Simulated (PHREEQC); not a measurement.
Solution (45 °C): 0.0066 mol (CH3)4NCl, 0.0047 mol Na2HPO4 and 0.00037 mol H4SiO4 per kg of water. Closed to the air; pH follows from the charge balance.

The numbers come from PHREEQC with the ion-association model, phreeqc.dat.

**Question.** Give the saturation index SI = log(IAP/K) of Halite (NaCl), SiO2(a) (SiO2), Quartz (SiO2), before anything precipitates. Which could form?

**Answer.** Halite -5.92; SiO2(a) -0.94; Quartz +0.21. Supersaturated: Quartz. (pH 8.72.)

(CH3)4N+ isn't in the database: it is added as a free cation with an ion size of 4 Å. Away from 25 °C the constants follow the database's enthalpies or fits; those with neither stay at their 25 °C values.

A positive SI says that a solid can form, not how fast.
